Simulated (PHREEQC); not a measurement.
Predominance of Fe at 10 °C: total Fe 0.001 mol/kgw, in an inert sodium salt; pH is set by adding NaOH or an inert acid, and the ionic strength runs from 0.0046 to 0.51 mol/kgw over the map. No CO2 enters from the air. The second axis is log10 of total P in mol/kgw; Fe is present as Fe(3), under 0.21 atm of O2. The run lets Goethite, Strengite precipitate or redissolve, and no other solid.  Each point names the form that holds most of the Fe.

Equilibrium calculation in PHREEQC: ion-association model, wateq4f.dat.

```
log total P | pH from 1 to 13 in steps of 1
  -1.2 | 4222111111111
  -1.7 | 4222111111111
  -2.2 | 4221111111111
  -2.7 | 4221111111111
  -3.2 | 4111111111111
  -3.7 | 3111111111111
  -4.2 | 3111111111111
  -4.7 | 3111111111111
  -5.2 | 3111111111111
  -5.7 | 3111111111111
  -6.2 | 3111111111111
  -6.7 | 3111111111111
  -7.2 | 3111111111111
```

Key: 1 = Goethite (solid), 2 = Strengite (solid), 3 = Fe+3, 4 = FeH2PO4+2.

Phases and species missing from the database can't appear, and slow reactions may keep a real system off this map. H3PO4, which wateq4f.dat lacks, is added to it with the constant of phreeqc.dat. At this temperature some constants are extrapolated from 25 °C, and those without enthalpy data are left unchanged.
